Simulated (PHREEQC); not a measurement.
Part of a PHREEQC output (ion-association model, phreeqc.dat) (species under 1e-09 mol/kgw left out):

```
Initial solution 1.

-----------------------------Solution composition------------------------------

	Elements           Molality       Moles

	Cl                5.875e-03   5.875e-03
	Cu(2)             1.300e-02   1.300e-02
	K                 7.500e-05   7.500e-05
	N(5)              2.600e-02   2.600e-02

----------------------------Description of solution----------------------------

                                       pH  =   2.309      Charge balance
                                       pe  =   4.000
    Specific Conductance (µS/cm,  75°C)  = 11148
                        Density (g/cm³)  =   0.97686
                               Volume (L)  =   1.02640
                        Activity of water  =   0.999
                 Ionic strength (mol/kgw)  =   4.356e-02
                       Mass of water (kg)  =   1.000e+00
                 Total alkalinity (eq/kg)  =  -5.800e-03
                       Temperature (°C)  =  75.00
                  Electrical balance (eq)  =   5.292e-17
 Percent error, 100*(Cat-|An|)/(Cat+|An|)  =   0.00
                               Iterations  =   9
                                  Total H  = 1.110182e+02
                                  Total O  = 5.558422e+01

----------------------------Distribution of species----------------------------

                                               Log       Log       Log    mole V
   Species          Molality    Activity  Molality  Activity     Gamma  cm³/mol

   H+              5.800e-03   4.913e-03    -2.237    -2.309    -0.072      0.00
   H2O             5.551e+01   9.991e-01     1.744    -0.000     0.000     18.48
Cl            5.875e-03
   Cl-             5.215e-03   4.209e-03    -2.283    -2.376    -0.093     17.83
   CuCl+           6.558e-04   5.307e-04    -3.183    -3.275    -0.092     -6.59
   CuCl2           1.887e-06   1.906e-06    -5.724    -5.720     0.004     64.77
Cu(2)         1.300e-02
   Cu+2            1.234e-02   5.755e-03    -1.909    -2.240    -0.331    -27.36
   CuCl+           6.558e-04   5.307e-04    -3.183    -3.275    -0.092     -6.59
   CuCl2           1.887e-06   1.906e-06    -5.724    -5.720     0.004     64.77
   CuOH+           1.446e-08   1.171e-08    -7.840    -7.932    -0.092     (0)
   Cu2(OH)2+2      9.650e-09   4.209e-09    -8.015    -8.376    -0.360     (0)
K             7.500e-05
   K+              7.500e-05   6.042e-05    -4.125    -4.219    -0.094     10.10
N(5)          2.600e-02
   NO3-            2.600e-02   2.078e-02    -1.585    -1.682    -0.097     32.25

------------------------------Saturation indices-------------------------------

  Phase               SI** log IAP   log K(348 K,   1 atm)

  H2(g)           -12.82    -15.95   -3.13  H2
  H2O(g)           -0.42     -0.00    0.42  H2O
  O2(g)           -43.56    -46.66   -3.10  O2
  Sylvite          -7.71     -6.59    1.11  KCl

**For a gas, SI = log10(fugacity). Fugacity = pressure * phi / 1 atm.
  For ideal gases, phi = 1.
```

Q: What share of the Cl does its main species hold, and what mean charge does dissolved Cl carry?

A: Cl- holds 89 % of the Cl; over all its species the charge per Cl is -0.78.

No solid was allowed to form. Complexes and solids missing from the database can't appear. At this temperature some constants are extrapolated from 25 °C, and those without enthalpy data are left unchanged. Rows of some solids may be left out of the saturation table. The pe isn't typed and stays at its default of 4, so the indices of metals, sulfur and redox gases mean little. Solids whose constants lack an enthalpy keep their 25 °C log K in the table.
